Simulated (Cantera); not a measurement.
Standard-state values (1 bar) from the NASA 1993 polynomials, evaluated with Cantera. Values are per mole of reaction as written; species without (g) are pure solids or liquids, kept so even where they would boil at 1 bar.

### Question
Between 1998 and 2598 K, where is each reaction favourable under standard conditions?
- 2 B + N2(g) → 2 BN
- 2 B + 2 NH3(g) → 3 H2(g) + 2 BN

### Answer
- 2 B + N2(g) → 2 BN: ΔG° is -151 kJ at 1998 K and -37 kJ at 2598 K; it stays negative (K > 1). ΔH° is -596 kJ and ΔS° -215 J/K at 2598 K.
- 2 B + 2 NH3(g) → 3 H2(g) + 2 BN: ΔG° is -510 kJ at 1998 K and -537 kJ at 2598 K; it stays negative (K > 1). ΔH° is -489 kJ and ΔS° 18 J/K at 2598 K.
